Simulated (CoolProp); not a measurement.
A single-stage vapour-compression cycle with the fluid: evaporating at 287.15 K (dew point), condensing at 340.15 K (bubble point), superheat 2 K, subcooling 2 K, compressor efficiency 0.7, no pressure losses. The same conditions are run with several fluids, on thermodynamics alone (safety and materials aside).

Values from CoolProp's reference Helmholtz-energy equation of state of each fluid (acetone: Lemmon 2006; c-C4F8 (RC318): Platzer 1990; n-butane: Bücker 2006; carbonyl sulfide: Lemmon 2006; n-hexane: Thol 2019; isobutane: Bücker 2006). The equations of Platzer and Polt are older, rougher fits.

Question: Rank acetone, c-C4F8 (RC318), n-butane, carbonyl sulfide, n-hexane, isobutane by cooling COP, highest first.

Answer: acetone (3.31), n-hexane (3.05), n-butane (2.92), carbonyl sulfide (2.82), isobutane (2.80), c-C4F8 (RC318) (2.29)

```csv
fluid,pressure ratio,discharge temperature (K),refrigerating effect (kJ/kg),volumetric capacity (kJ/m³)
acetone,7.76,386.3,436,201
c-C4F8 (RC318),4.60,340.2,51.6,1000
n-butane,4.43,346.3,246,1080
carbonyl sulfide,3.32,396.5,184,5120
n-hexane,7.84,340.4,258,114
isobutane,4.06,345.1,214,1410
```

The compression ends wet for: c-C4F8 (RC318).
